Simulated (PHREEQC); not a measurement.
Part of a PHREEQC output (ion-association model, wateq4f.dat) (species under 1e-09 mol/kgw left out):

```
Initial solution 1.

-----------------------------Solution composition------------------------------

	Elements           Molality       Moles

	F                 7.122e-03   7.122e-03
	N(-3)             7.400e-05   7.400e-05
	S(6)              5.500e-05   5.500e-05
	Si                3.700e-05   3.700e-05

----------------------------Description of solution----------------------------

                                       pH  =   2.828      Charge balance
                                       pe  =   4.000
                        Activity of water  =   1.000
                 Ionic strength (mol/kgw)  =   1.703e-03
                       Mass of water (kg)  =   1.000e+00
                 Total alkalinity (eq/kg)  =  -7.158e-03
                       Temperature (°C)  =  55.00
                  Electrical balance (eq)  =  -2.709e-14
 Percent error, 100*(Cat-|An|)/(Cat+|An|)  =  -0.00
                               Iterations  =  15
                                  Total H  = 1.110198e+02
                                  Total O  = 5.550646e+01

----------------------------Distribution of species----------------------------

                                               Log       Log       Log    mole V
   Species          Molality    Activity  Molality  Activity     Gamma  cm³/mol

   H+              1.555e-03   1.486e-03    -2.808    -2.828    -0.020      0.00
   H2O             5.551e+01   9.999e-01     1.744    -0.000     0.000     18.28
F             7.122e-03
   HF              5.387e-03   5.389e-03    -2.269    -2.268     0.000     (0)
   F-              1.436e-03   1.367e-03    -2.843    -2.864    -0.021     (0)
   HF2-            3.385e-05   3.224e-05    -4.470    -4.492    -0.021     (0)
   SiF6-2          3.056e-05   2.522e-05    -4.515    -4.598    -0.083     (0)
   H2F2            2.417e-05   2.418e-05    -4.617    -4.617     0.000     (0)
N(-3)         7.400e-05
   NH4+            7.397e-05   7.045e-05    -4.131    -4.152    -0.021     (0)
   NH4SO4-         3.433e-08   3.272e-08    -7.464    -7.485    -0.021     (0)
S(6)          5.500e-05
   SO4-2           4.369e-05   3.605e-05    -4.360    -4.443    -0.083     (0)
   HSO4-           1.128e-05   1.074e-05    -4.948    -4.969    -0.021     (0)
   NH4SO4-         3.433e-08   3.272e-08    -7.464    -7.485    -0.021     (0)
Si            3.700e-05
   SiF6-2          3.056e-05   2.522e-05    -4.515    -4.598    -0.083     (0)
   H4SiO4          6.436e-06   6.439e-06    -5.191    -5.191     0.000     (0)

------------------------------Saturation indices-------------------------------

  Phase               SI** log IAP   log K(328 K,   1 atm)

  Chalcedony       -1.96     -5.19   -3.23  SiO2
  Cristobalite     -1.97     -5.19   -3.22  SiO2
  H2(g)           -13.66    -16.92   -3.27  H2
  H2O(g)           -0.80     -0.00    0.80  H2O
  NH3(g)          -10.96     -9.74    1.22  NH3
  O2(g)           -46.69    -49.74   -3.05  O2
  Quartz           -1.61     -5.19   -3.58  SiO2
  Silicagel        -2.47     -5.19   -2.72  SiO2
  SiO2(a)          -2.70     -5.19   -2.49  SiO2

**For a gas, SI = log10(fugacity). Fugacity = pressure * phi / 1 atm.
  For ideal gases, phi = 1.
```

Task: What share of the S does its main species hold, and what mean charge does dissolved S carry?

Result: SO4-2 holds 79 % of the S; over all its species the charge per S is -1.79.

Precipitation was switched off in this run. Constants without temperature data keep their 25 °C values here. SiF6-2 is the database's only silicon fluoride. Rows of some solids may be left out of the saturation table. The pe isn't typed and stays at its default of 4, so the indices of metals, sulfur and redox gases mean little. Solids whose constants lack an enthalpy keep their 25 °C log K in the table.
